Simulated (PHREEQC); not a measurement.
PHREEQC input (ion-association model, phreeqc.dat):

```
SOLUTION 1
  temp 25
  units mol/kgw
  pH 7 charge
  Cl 0.4829
  Al 0.13
  K 0.0029
END
```

Output (species under 1e-08 mol/kgw left out):

```
Initial solution 1.

-----------------------------Solution composition------------------------------

	Elements           Molality       Moles

	Al                1.300e-01   1.300e-01
	Cl                4.829e-01   4.829e-01
	K                 2.900e-03   2.900e-03

----------------------------Description of solution----------------------------

                                       pH  =   1.172      Charge balance
                                       pe  =   4.000
    Specific Conductance (µS/cm,  25°C)  = 51163
                        Density (g/cm³)  =   1.01383
                               Volume (L)  =   1.00690
                        Activity of water  =   0.988
                 Ionic strength (mol/kgw)  =   8.729e-01
                       Mass of water (kg)  =   1.000e+00
                 Total alkalinity (eq/kg)  =  -9.000e-02
                       Temperature (°C)  =  25.00
                  Electrical balance (eq)  =   2.376e-09
 Percent error, 100*(Cat-|An|)/(Cat+|An|)  =   0.00
                               Iterations  =  12
                                  Total H  = 1.111024e+02
                                  Total O  = 5.550622e+01

----------------------------Distribution of species----------------------------

                                               Log       Log       Log    mole V
   Species          Molality    Activity  Molality  Activity     Gamma  cm³/mol

   H+              9.001e-02   6.724e-02    -1.046    -1.172    -0.127      0.00
   H2O             5.551e+01   9.880e-01     1.744    -0.005     0.000     18.07
Al            1.300e-01
   Al+3            1.300e-01   9.419e-03    -0.886    -2.026    -1.140    -40.09
   AlOH+2          7.170e-06   1.375e-06    -5.144    -5.862    -0.717    -26.55
Cl            4.829e-01
   Cl-             4.829e-01   2.974e-01    -0.316    -0.527    -0.211     18.89
K             2.900e-03
   K+              2.900e-03   1.761e-03    -2.538    -2.754    -0.217      9.77

------------------------------Saturation indices-------------------------------

  Phase               SI** log IAP   log K(298 K,   1 atm)

  Al(OH)3(a)       -9.32      1.48   10.80  Al(OH)3
  Gibbsite         -6.63      1.48    8.11  Al(OH)3
  H2(g)           -10.39    -13.49   -3.10  H2
  H2O(g)           -1.51     -0.01    1.50  H2O
  O2(g)           -62.51    -65.40   -2.89  O2
  Sylvite          -4.18     -3.28    0.90  KCl

**For a gas, SI = log10(fugacity). Fugacity = pressure * phi / 1 atm.
  For ideal gases, phi = 1.
```

Precipitation was switched off in this run. The ionic strength is past about 0.7 mol/kgw, beyond the range of this activity model, so the values are rough. Rows of some solids may be left out of the saturation table. The pe isn't typed and stays at its default of 4, so the indices of metals, sulfur and redox gases mean little.
